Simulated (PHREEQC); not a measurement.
Part of a PHREEQC output (ion-association model, wateq4f.dat) (species under 1e-09 mol/kgw left out):

```
Initial solution 1.

-----------------------------Solution composition------------------------------

	Elements           Molality       Moles

	Cl                4.600e-02   4.600e-02
	Mn(2)             2.300e-02   2.300e-02
	N(-3)             3.600e-02   3.600e-02
	S(-2)             3.600e-02   3.600e-02

----------------------------Description of solution----------------------------

                                       pH  =   7.281      Charge balance
                                       pe  =   4.000
                        Activity of water  =   0.998
                 Ionic strength (mol/kgw)  =   9.755e-02
                       Mass of water (kg)  =   1.000e+00
                 Total alkalinity (eq/kg)  =   3.600e-02
                       Temperature (°C)  =  71.00
                  Electrical balance (eq)  =   6.434e-12
 Percent error, 100*(Cat-|An|)/(Cat+|An|)  =   0.00
                               Iterations  =   4
                                  Total H  = 1.111927e+02
                                  Total O  = 5.550635e+01

----------------------------Distribution of species----------------------------

                                               Log       Log       Log    mole V
   Species          Molality    Activity  Molality  Activity     Gamma  cm³/mol

   OH-             4.136e-06   3.083e-06    -5.383    -5.511    -0.128     (0)
   H+              6.437e-08   5.234e-08    -7.191    -7.281    -0.090      0.00
   H2O             5.551e+01   9.976e-01     1.744    -0.001     0.000     18.44
Cl            4.600e-02
   Cl-             4.456e-02   3.332e-02    -1.351    -1.477    -0.126     (0)
   MnCl+           1.412e-03   1.085e-03    -2.850    -2.965    -0.115     (0)
   MnCl2           1.543e-05   1.578e-05    -4.812    -4.802     0.010     (0)
   MnCl3-          1.884e-07   1.448e-07    -6.725    -6.839    -0.115     (0)
Mn(2)         2.300e-02
   Mn+2            2.144e-02   7.992e-03    -1.669    -2.097    -0.429     (0)
   MnCl+           1.412e-03   1.085e-03    -2.850    -2.965    -0.115     (0)
   MnOH+           1.313e-04   1.008e-04    -3.882    -3.996    -0.115     (0)
   MnCl2           1.543e-05   1.578e-05    -4.812    -4.802     0.010     (0)
   MnCl3-          1.884e-07   1.448e-07    -6.725    -6.839    -0.115     (0)
N(-3)         3.600e-02
   NH4+            3.168e-02   2.421e-02    -1.499    -1.616    -0.117     (0)
   NH3             4.323e-03   4.323e-03    -2.364    -2.364     0.000     (0)
S(-2)         3.600e-02
   HS-             3.154e-02   2.350e-02    -1.501    -1.629    -0.128     (0)
   H2S             4.461e-03   4.563e-03    -2.351    -2.341     0.010     (0)
   S-2             2.387e-06   8.312e-07    -5.622    -6.080    -0.458     (0)

------------------------------Saturation indices-------------------------------

  Phase               SI** log IAP   log K(344 K,   1 atm)

  Birnessite       -8.58     35.03   43.60  MnO2
  H2(g)           -22.56    -25.88   -3.32  H2
  H2O(g)           -0.48     -0.00    0.48  H2O
  H2S(g)           -0.90     -2.34   -1.44  H2S
  Hausmannite       8.78     59.95   51.17  Mn3O4
  Manganite        -1.60     23.74   25.34  MnOOH
  MnCl2:4H2O       -9.47     -5.06    4.41  MnCl2:4H2O
  MnS(Green)        0.32      3.55    3.23  MnS
  NH3(g)           -3.33     -2.36    0.97  NH3
  Nsutite          -7.54     35.03   42.56  MnO2
  O2(g)           -24.66    -27.75   -3.09  O2
  Pyrochroite      -2.74     12.46   15.20  Mn(OH)2
  Pyrolusite        0.02     35.03   35.00  MnO2
  Sulfur           16.17      1.92  -14.25  S

**For a gas, SI = log10(fugacity). Fugacity = pressure * phi / 1 atm.
  For ideal gases, phi = 1.
```

Problem. What share of the N does its main species hold, and what mean charge does dissolved N carry?

Solution. NH4+ holds 88 % of the N; over all its species the charge per N is 0.88.

No solid was allowed to form. The solution is supersaturated, for example in MnS(Green), so a real one may precipitate; this is no full list. Constants without temperature data keep their 25 °C values here. The polysulfide entries of wateq4f.dat were taken out for this run. Rows of some solids may be left out of the saturation table. The pe isn't typed and stays at its default of 4, so the indices of metals, sulfur and redox gases mean little. Solids whose constants lack an enthalpy keep their 25 °C log K in the table.
